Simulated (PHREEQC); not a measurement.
Consider water at 25 °C with 0.096 mol FeSO4, 0.00034 mol H3AsO4, 0.018 mol NaHCO3 and 0.084 mol NaCl per kg of water. Closed to the air; pH follows from the charge balance.

Computed with PHREEQC (ion-association model, wateq4f.dat).

```tsv
quantity	before	after
pH	6.92	6.97
ionic strength (mol/kgw)	0.316	0.413
Na+ (mol/kgw)	0.0952	0.165
SO4-2 (mol/kgw)	0.0561	0.114
Fe+2 (mol/kgw)	0.0510	0.0420
FeSO4 (mol/kgw)	0.0333	0.0452
SI of Melanterite (FeSO4:7H2O)	-1.50	-1.37
SI of Nahcolite (NaHCO3)	-2.94	-2.65
```

Question: Name the change that produced these shifts.
A. NaCl from 0.084 to 0.168 mol/kgw
B. FeSO4 from 0.096 to 0.0096 mol/kgw
C. temperature from 25 to 30 °C
D. NaCl replaced by MnCl2 at the same molality
E. NaCl replaced by Na2SO4 at the same molality

Answer: E, NaCl replaced by Na2SO4 at the same molality

No solid was allowed to form. Some of these states are supersaturated (in Siderite, for instance).
